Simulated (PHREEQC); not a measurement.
Predominance of Mn at 25 °C: total Mn 4e-05 mol/kgw, Cl 0.0069, in an inert sodium salt; pH is set by adding NaOH or an inert acid, and the ionic strength runs from 0.022 to 0.16 mol/kgw over the map. No CO2 enters from the air. The second axis is pe, inside the stability field of water, with full redox equilibrium. Solids allowed: Pyrochroite, Pyrolusite, Manganite, Hausmannite, Bixbyite. Others were left out.  Each point names the form that holds most of the Mn.

Model: ion-association model, wateq4f.dat, run in PHREEQC.

Task: At pe = 0.5, how does the predominant form change with pH (grid from 1 to 13, step 1)?

Result: Mn+2 at pH 1 to 9; Hausmannite (solid) at pH 10 to 13.

Task: At pe = 2, how does the predominant form change with pH (grid from 1 to 13, step 1)?

Result: Mn+2 at pH 1 to 8; Hausmannite (solid) at pH 9 to 12; Bixbyite (solid) at pH 13.

Phases and species missing from the database can't appear, and slow reactions may keep a real system off this map.  Bromine and chlorine redox is not in the database.
